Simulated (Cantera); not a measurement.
Cantera with NASA thermochemical tables; ideal gases at 1 bar, condensed phases pure. Values are per mole of reaction as written; species without (g) are pure solids or liquids, kept so even where they would boil at 1 bar.

2 NH4Cl + 6 LiCl = N2(g) + 8 HCl(g) + 6 Li, with ΔH° = 2340.1 kJ and ΔS° = 1315.4 J/K at 300 K.

Task: How far is the shortcut ΔG° ≈ ΔH°(300 K) − T·ΔS°(300 K) from the full temperature-dependent value at 450, 475, 500, 525, 550, 575, 600, 625, 650, 675, 700 K?

Result: 
```
T (K)  shortcut (kJ)  full (kJ)  difference (kJ)  difference in log10 K          condensed phases
-----  -------------  ---------  ---------------  ---------------------  ------------------------
450           1748.1     1750.3             -2.2                   0.25  NH4Cl(s), LiCl(s), Li(s)
475           1715.2     1717.7             -2.4                   0.27  NH4Cl(s), LiCl(s), Li(l)
500           1682.3     1685.1             -2.7                   0.29  NH4Cl(s), LiCl(s), Li(l)
525           1649.5     1652.6             -3.1                   0.31  NH4Cl(s), LiCl(s), Li(l)
550           1616.6     1620.1             -3.6                   0.34  NH4Cl(s), LiCl(s), Li(l)
575           1583.7     1587.8             -4.1                   0.37  NH4Cl(s), LiCl(s), Li(l)
600           1550.8     1555.5             -4.7                   0.41  NH4Cl(s), LiCl(s), Li(l)
625           1517.9     1523.4             -5.5                   0.46  NH4Cl(s), LiCl(s), Li(l)
650           1485.0     1491.3             -6.3                   0.51  NH4Cl(s), LiCl(s), Li(l)
675           1452.1     1459.4             -7.2                   0.56  NH4Cl(s), LiCl(s), Li(l)
700           1419.3     1427.5             -8.3                   0.62  NH4Cl(s), LiCl(s), Li(l)
```
The shortcut ignores heat capacities and the phase changes listed.
